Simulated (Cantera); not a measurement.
**Si + HBr + H₂ (silicon etching in halogen gases)**

Feed: 1 mol Si, 2.3 mol HBr, 0.37 mol H₂, at 1402 °C.

These are equilibrium values from Cantera (NASA tables, ideal gas, pure condensed phases), not measurements of a reactor. Candidate condensed phases: Br₂, Si; 19 gas species. The tables' values for SiBr₃, SiBr are old estimates; treat these amounts as uncertain. The numbers say what is thermodynamically allowed, not how fast it happens.

```json
[
 {"P (Pa)": "1", "log p H₂": "-5.43", "log p Br": "-5.45", "log p SiBr₂": "-6.06", "log p HBr": "-5.97", "log p Si": "-6.36", "log p H": "-6.65", "log p SiBr₃": "-9.96", "log p SiBr": "-6.79", "log p SiBr₄": "-12.82", "n Si(s)": "0.482"},
 {"P (Pa)": "5.20", "log p H₂": "-4.67", "log p Br": "-4.93", "log p SiBr₂": "-5.03", "log p HBr": "-5.08", "log p Si": "-6.36", "log p H": "-6.27", "log p SiBr₃": "-8.42", "log p SiBr": "-6.28", "log p SiBr₄": "-10.77", "n Si(s)": "0.397"},
 {"P (Pa)": "27", "log p H₂": "-3.93", "log p Br": "-4.51", "log p SiBr₂": "-4.18", "log p HBr": "-4.28", "log p Si": "-6.36", "log p H": "-5.90", "log p SiBr₃": "-7.14", "log p SiBr": "-5.85", "log p SiBr₄": "-9.06", "n Si(s)": "0.279"},
 {"P (Pa)": "140", "log p H₂": "-3.20", "log p Br": "-4.12", "log p SiBr₂": "-3.40", "log p HBr": "-3.53", "log p Si": "-6.36", "log p H": "-5.54", "log p SiBr₃": "-5.97", "log p SiBr": "-5.46", "log p SiBr₄": "-7.50", "n Si(s)": "0.212"},
 {"P (Pa)": "720", "log p H₂": "-2.49", "log p Br": "-3.75", "log p SiBr₂": "-2.67", "log p HBr": "-2.80", "log p Si": "-6.36", "log p H": "-5.18", "log p SiBr₃": "-4.87", "log p SiBr": "-5.09", "log p SiBr₄": "-6.03", "n Si(s)": "0.180"},
 {"P (Pa)": "3700", "log p H₂": "-1.77", "log p Br": "-3.39", "log p SiBr₂": "-1.95", "log p HBr": "-2.09", "log p Si": "-6.36", "log p H": "-4.82", "log p SiBr₃": "-3.79", "log p SiBr": "-4.73", "log p SiBr₄": "-4.59", "n Si(s)": "0.168"},
 {"P (Pa)": "19000", "log p H₂": "-1.06", "log p Br": "-3.04", "log p SiBr₂": "-1.25", "log p HBr": "-1.38", "log p Si": "-6.36", "log p H": "-4.46", "log p SiBr₃": "-2.74", "log p SiBr": "-4.38", "log p SiBr₄": "-3.19", "n Si(s)": "0.171"},
 {"P (Pa)": "100000", "log p H₂": "-0.32", "log p Br": "-2.70", "log p SiBr₂": "-0.57", "log p HBr": "-0.67", "log p Si": "-6.36", "log p H": "-4.10", "log p SiBr₃": "-1.72", "log p SiBr": "-4.04", "log p SiBr₄": "-1.83", "n Si(s)": "0.197"}
]
```
log p: log10 of the partial pressure in bar; n: condensed amount in mol.

From 1.00 Pa to 1.00 bar the condensed part is Si(s). The main Si-bearing gas is SiBr₂ throughout. The share of Si in condensed phases is highest at 1.00 Pa (48.2 %) and lowest at 37.0 mbar (16.8 %).
